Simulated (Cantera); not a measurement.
**Stirred combustor or abatement burner**

A perfectly stirred reactor is fed with CH₄ : H₂ : O₂ : N₂ = 1 : 0.11 : 2.45 : 9.2 (molar parts), at 760 Torr; it is adiabatic with a 623 K inlet, and is followed from long to short residence time, starting on the burning branch (τ in s: 0.45, 0.14, 0.046, 0.015, 0.0048, 0.0015, 0.0005, 0.00016, 5.2e-05).

Cantera simulation using GRI-Mech 3.0 (53 species, 325 reactions); the numbers are that mechanism's predictions, not measurements.

```json
[
 {"τ (s)": "0.45", "T (K)": "2259", "x CH₄": "4.88e-7", "x H₂": "0.00156", "x O₂": "0.0302", "x H₂O₂": "1.12e-7", "x N₂O": "2.86e-7", "x HCN": "5.52e-8", "x CH₂O": "8.45e-8"},
 {"τ (s)": "0.14", "T (K)": "2258", "x CH₄": "1.50e-6", "x H₂": "0.00164", "x O₂": "0.0309", "x H₂O₂": "1.14e-7", "x N₂O": "2.90e-7", "x HCN": "1.14e-7", "x CH₂O": "2.62e-7"},
 {"τ (s)": "0.046", "T (K)": "2253", "x CH₄": "4.16e-6", "x H₂": "0.00185", "x O₂": "0.0318", "x H₂O₂": "1.16e-7", "x N₂O": "2.90e-7", "x HCN": "1.71e-7", "x CH₂O": "7.34e-7"},
 {"τ (s)": "0.015", "T (K)": "2235", "x CH₄": "1.06e-5", "x H₂": "0.00240", "x O₂": "0.0328", "x H₂O₂": "1.19e-7", "x N₂O": "2.87e-7", "x HCN": "2.11e-7", "x CH₂O": "1.89e-6"},
 {"τ (s)": "0.0048", "T (K)": "2194", "x CH₄": "2.50e-5", "x H₂": "0.00362", "x O₂": "0.0345", "x H₂O₂": "1.37e-7", "x N₂O": "2.68e-7", "x HCN": "2.42e-7", "x CH₂O": "4.34e-6"},
 {"τ (s)": "0.0015", "T (K)": "2123", "x CH₄": "5.82e-5", "x H₂": "0.00568", "x O₂": "0.0371", "x H₂O₂": "1.83e-7", "x N₂O": "2.28e-7", "x HCN": "2.92e-7", "x CH₂O": "9.47e-6"},
 {"τ (s)": "0.00050", "T (K)": "2034", "x CH₄": "0.000138", "x H₂": "0.00811", "x O₂": "0.0405", "x H₂O₂": "2.62e-7", "x N₂O": "1.90e-7", "x HCN": "3.87e-7", "x CH₂O": "2.04e-5"},
 {"τ (s)": "0.00016", "T (K)": "1926", "x CH₄": "0.000394", "x H₂": "0.0106", "x O₂": "0.0455", "x H₂O₂": "3.97e-7", "x N₂O": "1.59e-7", "x HCN": "5.99e-7", "x CH₂O": "5.07e-5"},
 {"τ (s)": "5.2e-5", "T (K)": "1795", "x CH₄": "0.00162", "x H₂": "0.0132", "x O₂": "0.0568", "x H₂O₂": "6.20e-7", "x N₂O": "1.21e-7", "x HCN": "1.25e-6", "x CH₂O": "0.000171"}
]
```
x: mole fraction; the columns are a selection and need not sum to one.
